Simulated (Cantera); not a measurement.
Cantera with NASA thermochemical tables; ideal gases at 1 bar, condensed phases pure. Values are per mole of reaction as written; species without (g) are pure solids or liquids, kept so even where they would boil at 1 bar.

2 NH₄Cl + Sr ⇌ SrCl₂ + H₂(g) + 2 NH₃(g), with ΔH° = -291.7 kJ and ΔS° = 385.9 J/K at 300 K.

### Question
How far is the shortcut ΔG° ≈ ΔH°(300 K) − T·ΔS°(300 K) from the full temperature-dependent value at 473, 498, 523, 548, 573, 598, 623, 648, 673, 698, 723 K?

### Answer
```csv
T (K),shortcut (kJ),full (kJ),difference (kJ),difference in log10 K
473,-474.2,-472.4,-1.8,0.20
498,-483.9,-481.1,-2.7,0.29
523,-493.5,-489.9,-3.6,0.36
548,-503.2,-498.6,-4.6,0.44
573,-512.8,-507.3,-5.5,0.50
598,-522.5,-515.9,-6.5,0.57
623,-532.1,-524.6,-7.5,0.63
648,-541.8,-533.2,-8.6,0.69
673,-551.4,-541.7,-9.7,0.75
698,-561.1,-550.3,-10.8,0.81
723,-570.7,-558.8,-12.0,0.86
```
The shortcut ignores the heat-capacity change of the reaction.
